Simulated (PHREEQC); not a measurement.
Dissolve 0.0028 mol KHCO3, 0.056 mol K2HPO4 and 0.022 mol KCl per kg of water at 25 °C. Closed to the air; pH follows from the charge balance.

All values are PHREEQC results (ion-association model, phreeqc.dat), not measurements.

This is a speciation only: nothing precipitates in the calculation.

**Question.** Order these C species by the share of C that they hold, largest first: CO2, CO3-2, HCO3-.

**Answer.** HCO3- (91 %), CO3-2 (9.0 %), CO2 (0.16 %)

The pH is 8.95 and the ionic strength 0.185 mol/kgw.
